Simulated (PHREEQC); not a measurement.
## Polishing slurry liquid: speciation

Make-up at 20 °C: 0.0042 mol/kgw H2SO4. Closed to the air; pH follows from the charge balance.

Computed with PHREEQC (ion-association model, wateq4f.dat).

Each row changes one thing in this solution. This is a speciation only: nothing precipitates in the calculation.

```tsv
case	pH	ionic strength (mol/kgw)	SO4-2 (mol/kgw)	HSO4- (mol/kgw)
as made	2.19	0.0101	0.00295	0.00125
diluted 10-fold with water	3.10	0.00121	0.000396	2.42e-5
0.0027 mol/kgw CdBr2 added	2.18	0.0154	0.00266	0.00107
H2SO4 replaced by NH4HSO4 at the same molality	2.50	0.0110	0.00339	0.000693
diluted 2-fold with water	2.45	0.00547	0.00169	0.000413
0.00051 mol/kgw CO2 added	2.19	0.0101	0.00295	0.00125
0.00028 mol/kgw SrBr2 added	2.18	0.0108	0.00292	0.00122
H2SO4 from 0.0042 to 0.00378 mol/kgw	2.23	0.00922	0.00272	0.00106
```

Species that the database lacks are ignored. Some of these states are supersaturated (in Celestite, for instance).
